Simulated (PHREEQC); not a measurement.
**Metal-bearing waste water: an equilibrium model**

Make-up at 35 °C: 0.06 mol CuSO4, 0.00012 mol H3AsO4 and 0.0014 mol NaF per kg of water. Closed to the air; pH follows from the charge balance.

Equilibrium calculation in PHREEQC: ion-association model, wateq4f.dat.

Task: Give the saturation index SI = log(IAP/K) of Chalcanthite (CuSO4:5H2O), CuF2:2H2O (CuF2:2H2O), Cu(OH)2 (Cu(OH)2), Tenorite (CuO), before anything precipitates. Which could form?

Result: Chalcanthite -1.29; CuF2:2H2O -3.48; Cu(OH)2 -1.43; Tenorite -0.41. All of them are undersaturated. (pH 4.39.)

The database has no arsenate complexes of Cu.

A positive SI says that a solid can form, not how fast.
